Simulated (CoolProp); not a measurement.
A single-stage vapour-compression cycle with isopentane: evaporating at 260.15 K (dew point), condensing at 328.15 K (bubble point), superheat 10 K, subcooling 0 K, compressor efficiency 0.9, no pressure losses. Each further row changes one setting.

Model: reference Helmholtz-energy equation of state, Lemmon 2006, in CoolProp. It is a short technical equation, of lower accuracy than the large ones.

| case | cooling COP | pressure ratio | discharge temperature (K) | refrigerating effect (kJ/kg) | volumetric capacity (kJ/m³) |
|---|---|---|---|---|---|
| as stated | 2.53 | 12.5 | 331.2 | 234 | 145 |
| evaporating temperature 265.15 K | 2.86 | 9.84 | 330.8 | 241 | 186 |
| condensing temperature 323.15 K | 2.83 | ? | ? | 246 | 152 |
| subcooling 5 K | ? | 12.5 | 331.2 | 246 | 152 |
| superheat 20 K | 2.60 | 12.5 | ? | ? | 149 |
| compressor efficiency 0.8 | ? | 12.5 | ? | 234 | 145 |

Problem. Complete the blanks.

Solution. 
- condensing temperature 323.15 K, pressure ratio: 10.8
- condensing temperature 323.15 K, discharge temperature (K): 327.4
- subcooling 5 K, cooling COP: 2.66
- superheat 20 K, discharge temperature (K): 341.1
- superheat 20 K, refrigerating effect (kJ/kg): 250
- compressor efficiency 0.8, cooling COP: 2.25
- compressor efficiency 0.8, discharge temperature (K): 337.3
